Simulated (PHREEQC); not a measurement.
PHREEQC input (ion-association model, phreeqc.dat):

```
SOLUTION 1
  temp 25
  units mmol/kgw
  pH 7 charge
  Cl 94
  Ca 47
  P 0.12
  Na 0.24
  Si 1.6
END
```

Output (species under 1e-08 mol/kgw left out):

```
Initial solution 1.

-----------------------------Solution composition------------------------------

	Elements           Molality       Moles

	Ca                4.700e-02   4.700e-02
	Cl                9.400e-02   9.400e-02
	Na                2.400e-04   2.400e-04
	P                 1.200e-04   1.200e-04
	Si                1.600e-03   1.600e-03

----------------------------Description of solution----------------------------

                                       pH  =   7.324      Charge balance
                                       pe  =   4.000
    Specific Conductance (µS/cm,  25°C)  = 9522
                        Density (g/cm³)  =   1.00142
                               Volume (L)  =   1.00397
                        Activity of water  =   0.998
                 Ionic strength (mol/kgw)  =   1.410e-01
                       Mass of water (kg)  =   1.000e+00
                 Total alkalinity (eq/kg)  =   1.200e-04
                       Temperature (°C)  =  25.00
                  Electrical balance (eq)  =  -3.252e-16
 Percent error, 100*(Cat-|An|)/(Cat+|An|)  =  -0.00
                               Iterations  =   7
                                  Total H  = 1.110190e+02
                                  Total O  = 5.551310e+01

----------------------------Distribution of species----------------------------

                                               Log       Log       Log    mole V
   Species          Molality    Activity  Molality  Activity     Gamma  cm³/mol

   OH-             2.896e-07   2.129e-07    -6.538    -6.672    -0.134     -3.63
   H+              5.846e-08   4.744e-08    -7.233    -7.324    -0.091      0.00
   H2O             5.551e+01   9.976e-01     1.744    -0.001     0.000     18.07
Ca            4.700e-02
   Ca+2            4.691e-02   1.662e-02    -1.329    -1.779    -0.451    -17.33
   CaHPO4          7.665e-05   7.918e-05    -4.115    -4.101     0.014     (0)
   CaPO4-          5.146e-06   3.949e-06    -5.289    -5.403    -0.115     (0)
   CaH2PO4+        3.679e-06   2.823e-06    -5.434    -5.549    -0.115     (0)
   CaOH+           7.607e-08   5.802e-08    -7.119    -7.236    -0.118     (0)
Cl            9.400e-02
   Cl-             9.400e-02   6.970e-02    -1.027    -1.157    -0.130     18.39
Na            2.400e-04
   Na+             2.400e-04   1.838e-04    -3.620    -3.736    -0.116     -1.02
P             1.200e-04
   CaHPO4          7.665e-05   7.918e-05    -4.115    -4.101     0.014     (0)
   HPO4-2          2.587e-05   8.688e-06    -4.587    -5.061    -0.474      8.01
   H2PO4-          8.649e-06   6.638e-06    -5.063    -5.178    -0.115     33.69
   CaPO4-          5.146e-06   3.949e-06    -5.289    -5.403    -0.115     (0)
   CaH2PO4+        3.679e-06   2.823e-06    -5.434    -5.549    -0.115     (0)
Si            1.600e-03
   H4SiO4          1.593e-03   1.646e-03    -2.798    -2.784     0.014     52.08
   H3SiO4-         6.873e-06   5.116e-06    -5.163    -5.291    -0.128     28.30

------------------------------Saturation indices-------------------------------

  Phase               SI** log IAP   log K(298 K,   1 atm)

  Chalcedony        0.77     -2.78   -3.55  SiO2
  H2(g)           -22.70    -25.80   -3.10  H2
  H2O(g)           -1.50     -0.00    1.50  H2O
  Halite           -6.46     -4.89    1.57  NaCl
  Hydroxyapatite    8.64      5.21   -3.42  Ca5(PO4)3OH
  O2(g)           -37.89    -40.79   -2.89  O2
  Quartz            1.20     -2.78   -3.98  SiO2
  SiO2(a)          -0.07     -2.78   -2.71  SiO2

**For a gas, SI = log10(fugacity). Fugacity = pressure * phi / 1 atm.
  For ideal gases, phi = 1.
```

Precipitation was switched off in this run. The solution is supersaturated, for example in Hydroxyapatite, Quartz (slow to form), so a real one may precipitate; this is no full list. Complexes and solids missing from the database can't appear. Rows of some solids may be left out of the saturation table. The pe isn't typed and stays at its default of 4, so the indices of metals, sulfur and redox gases mean little.
